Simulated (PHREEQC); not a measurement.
A solution holds 180 mmol/kgw SrCl2 and 7.7 mmol/kgw Na2SO4, at 25 °C. Closed to the air; pH follows from the charge balance.

Computed with PHREEQC (ion-association model, wateq4f.dat).

```json
[
 {"quantity": "pH", "before": "6.93", "after": "6.61"},
 {"quantity": "ionic strength (mol/kgw)", "before": "0.545", "after": "0.543"},
 {"quantity": "SO4-2 (mol/kgw)", "before": "0.00304", "after": "0.00278"},
 {"quantity": "NaSO4- (mol/kgw)", "before": "4.78e-5", "after": "4.73e-5"},
 {"quantity": "HSO4- (mol/kgw)", "before": "1.04e-8", "after": "3.45e-8"},
 {"quantity": "SI of Halite (NaCl)", "before": "-4.19", "after": "-4.25"},
 {"quantity": "SI of Mirabilite (Na2SO4:10H2O)", "before": "-6.08", "after": "-7.23"}
]
```

Problem. What was changed between the two runs?
A) SrCl2 replaced by CdCl2 at the same molality
B) 0.074 mol/kgw (NH4)2SO4 added
C) SrCl2 from 0.18 to 0.198 mol/kgw
D) temperature from 25 to 50 °C

Solution. D, temperature from 25 to 50 °C

Precipitation was switched off in this run. Some of these states are supersaturated (in Celestite, for instance). Constants without temperature data keep their 25 °C values here.
